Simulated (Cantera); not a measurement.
A Cantera script and what it prints.

```python
import numpy as np
import cantera as ct

gas_names = [...]  # 139 gases of nasa_gas.yaml made of C, H, N, O, Ti
cond_names = """
    C(gr) C6H6(L) C7H8(L) C8H18(L),n-octa H2O(s) H2O(L) Ti(a) Ti(b) Ti(L) TiC(s) TiC(L) TiN(s) TiN(L)
    TiO(a) TiO(b) TiO(L) TiO2(ru) TiO2(L) Ti2O3(a) Ti2O3(b) Ti2O3(L) Ti3O5(a) Ti3O5(b) Ti3O5(L) Ti4O7(s)
    Ti4O7(L)
""".split()


# ... load() reads the species with a 1 bar reference pressure and builds the phases ...
atoms = {
    'Ti(OiPr)4': {'Ti': 1, 'C': 12, 'H': 28, 'O': 4},
    'NH3': {'N': 1, 'H': 3},
    'H2': {'H': 2},
}
top_T = {'C(gr)': 4500}  # K; cautious upper limits of use, not melting points


# ... equilibrate(T, P, feed) seeds the gas with the atoms and calls Mixture.equilibrate('TP', solver="vcs", rtol=1e-11, max_steps=5000) ...
results = []
feed = {'Ti(OiPr)4': 1, 'NH3': 39, 'H2': 130}  # mol
P = 2000  # Pa
for T in [1225, 1325, 1425, 1525, 1625, 1725, 1825]:
    mix = equilibrate(T, P, feed)
    results.append((T, P, feed, dict(zip(mix.species_names, mix.species_moles))))

top = {s: max(r[3][s] / sum(r[3][g] for g in gas_names) for r in results) for s in gas_names}
cols = sorted((s for s in top if top[s] > 0.0001), key=lambda s: -top[s])[:7]
seen = [c for c in cond_names if any(r[3].get(c, 0) > 1e-12 for r in results)]
print("log10 of partial pressures in bar; condensed amounts in mol")
print(f"{'T/K':>10s}" + "".join(f"{s[:9]:>10s}" for s in cols + seen))
for T, P, feed, n in results:
    ng = sum(n[g] for g in gas_names)
    print(f"{T:10.4g}" + "".join(f"{np.log10(max(n[s] / ng * P / 1e5, 1e-99)):10.3f}" for s in cols)
          + "".join(f"{n.get(c, 0):10.4g}" for c in seen))
```

It prints:

```
log10 of partial pressures in bar; condensed amounts in mol
       T/K        H2        N2        CO         H       HCN       CH4 C2H2,acet     C(gr)    TiC(s)    TiN(s)
      1225    -1.746    -2.773    -3.450    -7.379    -6.269    -5.373    -8.535     7.948         0         1
      1325    -1.746    -2.774    -3.450    -6.659    -5.843    -5.665    -7.816     7.959         0         1
      1425    -1.747    -2.763    -3.451    -6.039    -5.473    -5.917    -7.200     6.947         1         0
      1525    -1.747    -2.764    -3.451    -5.499    -5.156    -6.135    -6.664     6.907         1         0
      1625    -1.747    -2.765    -3.451    -5.025    -4.879    -6.327    -6.196     6.827         1         0
      1725    -1.748    -2.766    -3.451    -4.605    -4.635    -6.496    -5.783     6.688         1         0
      1825    -1.749    -2.769    -3.452    -4.230    -4.418    -6.647    -5.417     6.461         1         0
```

Cantera equilibrium calculation (NASA polynomials, part measured and part estimated; ideal gas, pure solids and liquids). The feed counts by its element totals alone. TiN, TiC: taken at fixed stoichiometry. Condensed phases not in the tables: solid solutions among these carbides, nitrides and lower oxides.
